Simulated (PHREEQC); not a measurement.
PHREEQC input (ion-association model, wateq4f.dat):

```
SOLUTION 1
  temp 25
  units mol/kgw
  pH 7 charge
  S(6) 0.1545
  Cu(2) 0.085
  Na 0.134
END
```

Output (species under 1e-12 mol/kgw left out):

```
Initial solution 1.

-----------------------------Solution composition------------------------------

	Elements           Molality       Moles

	Cu(2)             8.500e-02   8.500e-02
	Na                1.340e-01   1.340e-01
	S(6)              1.545e-01   1.545e-01

----------------------------Description of solution----------------------------

                                       pH  =   2.943      Charge balance
                                       pe  =   4.000
                        Activity of water  =   0.995
                 Ionic strength (mol/kgw)  =   3.304e-01
                       Mass of water (kg)  =   1.000e+00
                 Total alkalinity (eq/kg)  =  -5.000e-03
                       Temperature (°C)  =  25.00
                  Electrical balance (eq)  =  -1.388e-13
 Percent error, 100*(Cat-|An|)/(Cat+|An|)  =  -0.00
                               Iterations  =   9
                                  Total H  = 1.110174e+02
                                  Total O  = 5.612422e+01

----------------------------Distribution of species----------------------------

                                               Log       Log       Log    mole V
   Species          Molality    Activity  Molality  Activity     Gamma  cm³/mol

   H+              1.465e-03   1.141e-03    -2.834    -2.943    -0.109      0.00
   OH-             1.311e-11   8.728e-12   -10.883   -11.059    -0.177     (0)
   H2O             5.551e+01   9.946e-01     1.744    -0.002     0.000     18.07
Cu(2)         8.500e-02
   CuSO4           4.602e-02   4.966e-02    -1.337    -1.304     0.033     (0)
   Cu+2            3.898e-02   1.099e-02    -1.409    -1.959    -0.550     (0)
   CuOH+           1.408e-07   9.583e-08    -6.851    -7.018    -0.167     (0)
   Cu2(OH)2+2      1.401e-08   4.018e-09    -7.854    -8.396    -0.542     (0)
   Cu(OH)2         1.618e-10   1.746e-10    -9.791    -9.758     0.033     (0)
Na            1.340e-01
   Na+             1.205e-01   8.688e-02    -0.919    -1.061    -0.142     (0)
   NaSO4-          1.346e-02   9.635e-03    -1.871    -2.016    -0.145     (0)
S(6)          1.545e-01
   SO4-2           9.149e-02   2.213e-02    -1.039    -1.655    -0.616     (0)
   CuSO4           4.602e-02   4.966e-02    -1.337    -1.304     0.033     (0)
   NaSO4-          1.346e-02   9.635e-03    -1.871    -2.016    -0.145     (0)
   HSO4-           3.535e-03   2.454e-03    -2.452    -2.610    -0.158     (0)

------------------------------Saturation indices-------------------------------

  Phase               SI** log IAP   log K(298 K,   1 atm)

  Antlerite        -4.06      4.23    8.29  Cu3(OH)4SO4
  Brochantite      -7.19      8.15   15.34  Cu4(OH)6SO4
  Chalcanthite     -0.99     -3.63   -2.64  CuSO4:5H2O
  Cu(OH)2          -4.72      3.92    8.64  Cu(OH)2
  CuOCuSO4        -11.22      0.31   11.53  CuO:CuSO4
  CuSO4            -6.62     -3.61    3.01  CuSO4
  H2(g)           -13.89    -17.04   -3.15  H2
  H2O(g)           -1.51     -0.00    1.51  H2O
  Langite          -8.64      8.15   16.79  Cu4(OH)6SO4:H2O
  Mirabilite       -2.69     -3.80   -1.11  Na2SO4:10H2O
  O2(g)           -55.42    -58.31   -2.89  O2
  Tenorite         -3.70      3.92    7.62  CuO
  Thenardite       -3.60     -3.78   -0.18  Na2SO4

**For a gas, SI = log10(fugacity). Fugacity = pressure * phi / 1 atm.
  For ideal gases, phi = 1.
```

Precipitation was switched off in this run. Species that the database lacks are ignored. Rows of some solids may be left out of the saturation table. The pe isn't typed and stays at its default of 4, so the indices of metals, sulfur and redox gases mean little.
